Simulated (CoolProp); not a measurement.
CF3OCH3 (HFE-143m) along the isotherm 343.9 K: Z from the reference equation and from simpler models built on Tc = 377.9 K, pc = 3645 kPa, ω = 0.289; each cubic takes its own stable root.

Model: reference Helmholtz-energy equation of state, Akasaka 2012, in CoolProp.

```tsv
p (kPa)	phase	reference	Pitzer virial	van der Waals	Redlich-Kwong
228	gas	0.9668	0.9697	0.9762	0.9715
456	gas	0.9321	0.9393	0.9514	0.9418
683	gas	0.8958	0.9091	0.9255	0.9108
911	gas	0.8570	0.8788	0.8979	0.8779
1140	gas	0.8152	0.8483	0.8686	0.8426
1370	gas	0.7693	0.8177	0.8370	0.8045
1590	gas	0.7201	0.7884	0.8041	0.7646
```
